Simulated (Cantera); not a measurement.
Charge: 1 mol SiC, a varied amount of O2, 17 mol N2, held at 10.5 Torr.

These are equilibrium values from Cantera (NASA tables, ideal gas, pure condensed phases), not measurements of a reactor. Candidate condensed phases: C, Si, SiC, SiO2, Si2N2O, Si3N4; 34 gas species. N2 is the only nitrogen source here; it is nearly inert below about 1500 K, so the nitride shown seldom forms there in practice. Mutual solubility and eutectic melting of coexisting phases are not modelled. The tables hold silica as quartz up to 1696 K and as liquid above; real silica turns to tridymite and cristobalite and melts near 1996 K. The numbers say what is thermodynamically allowed, not how fast it happens.

Stable condensed phases, one row left out:

```
T in K \ n(O2) in mol
         0.21 0.24 0.27 0.31 0.36 0.41 0.47 0.54 0.62 0.71 0.81 0.93
   2098     A    A    A    A    A    A    A    A    A    A    A    B
   1948     A    A    A    A    A    A    A    A    A    A    A    A
   1873     A    A    A    A    A    A    A    A    A    A    A    A
   1798     A    A    A    A    A    A    A    A    A    A    A    C
   1723     C    C    C    C    C    C    C    C    C    C    D    D
   1648     C    C    C    C    C    C    C    C    C    C    D    E
   1573     C    C    C    C    C    C    C    C    C    C    E    E
   1498     F    F    F    F    F    G    G    G    G    G    E    E
   1423     F    F    G    G    G    G    G    G    G    G    E    E
   1348     H    H    G    G    G    G    G    G    G    G    E    E
   1273     H    H    G    G    G    G    G    G    G    G    E    E
```

A: SiC; B: gas only; C: SiC + Si2N2O; D: Si2N2O; E: SiO2 + Si2N2O; F: C + SiC + Si2N2O; G: C + Si2N2O; H: C + Si2N2O + Si3N4.

Question: Give the row for 2023 K.

Answer: 0.21: SiC; 0.24: SiC; 0.27: SiC; 0.31: SiC; 0.36: SiC; 0.41: SiC; 0.47: SiC; 0.54: SiC; 0.62: SiC; 0.71: SiC; 0.81: SiC; 0.93: SiC.
